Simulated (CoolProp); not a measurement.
Vapour-liquid equilibrium of R134a (1) + CF3OCH3 (HFE-143m) (2) at 271.6 K; x and y are mole fractions of (1).

Values from CoolProp's multi-fluid Helmholtz-energy mixture model, Tillner-Roth 1994 and Akasaka 2012; pair parameters Bell 2016.

| x | bubble pressure (MPa) | y at the bubble point | dew pressure at overall composition x (MPa) | liquid density (mol/L) |
|---|---|---|---|---|
| 0.05 | 0.2455 | 0.059 | 0.2451 | 11.78 |
| 0.15 | 0.2505 | 0.172 | 0.2495 | 11.87 |
| 0.25 | 0.2549 | 0.279 | 0.2538 | 11.97 |
| 0.35 | 0.2590 | 0.381 | 0.2578 | 12.06 |
| 0.45 | 0.2626 | 0.480 | 0.2615 | 12.16 |
| 0.55 | 0.2658 | 0.577 | 0.2650 | 12.26 |
| 0.65 | 0.2688 | 0.672 | 0.2681 | 12.36 |
| 0.75 | 0.2714 | 0.766 | 0.2710 | 12.47 |
| 0.85 | 0.2737 | 0.859 | 0.2735 | 12.57 |
| 0.95 | 0.2758 | 0.953 | 0.2757 | 12.68 |

No azeotrope shows between x = 0.05 and 0.95.

Pair parameters are fitted to limited data, so mixtures are less certain than the pure fluids.
